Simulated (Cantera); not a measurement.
A closed system holds: 1 mol Fe₃O₄, a varied amount of CO, held at 0.00130 bar.

Equilibrium computed with Cantera from the NASA thermochemical tables; the gas is ideal and each condensed phase is pure. Candidate condensed phases: C, Fe, Fe(CO)₅, FeO, Fe₂O₃, Fe₃O₄; 15 gas species. Each liquid is taken as pure. Mutual solubility and eutectic melting of coexisting phases are not modelled. The tables' stoichiometric FeO is somewhat more stable than real wüstite, so its field is too wide. FeO: taken at fixed stoichiometry. Kinetics and transport are ignored.

Stable condensed phases, one row left out:

```
T in K \ n(CO) in mol
         0.85  1.2  1.7  2.3  3.2  4.5  6.3  8.8   12   17
   2225     A    A    A    A    A    A    B    B    B    B
   2125     A    A    A    A    A    A    A    A    B    B
   2025     A    A    A    A    A    A    A    A    A    A
   1825     C    A    A    A    A    A    A    A    A    D
   1725     C    A    A    A    A    A    A    A    D    D
   1625     C    A    A    A    A    A    A    D    D    D
   1525     C    A    A    A    A    A    A    D    D    D
   1425     C    A    A    A    A    A    A    D    D    D
   1325     C    A    A    A    A    A    A    D    D    D
   1225     C    A    A    A    A    A    D    D    D    D
   1125     C    A    A    A    A    A    D    D    D    D
   1025     C    A    A    A    A    A    D    D    D    D
    925     C    A    A    A    A    D    D    D    D    D
```

A: FeO; B: gas only; C: FeO + Fe₃O₄; D: Fe + FeO.

**Question.** Give the row for 1925 K.

**Answer.** 0.85: FeO; 1.2: FeO; 1.7: FeO; 2.3: FeO; 3.2: FeO; 4.5: FeO; 6.3: FeO; 8.8: FeO; 12: FeO; 17: FeO.
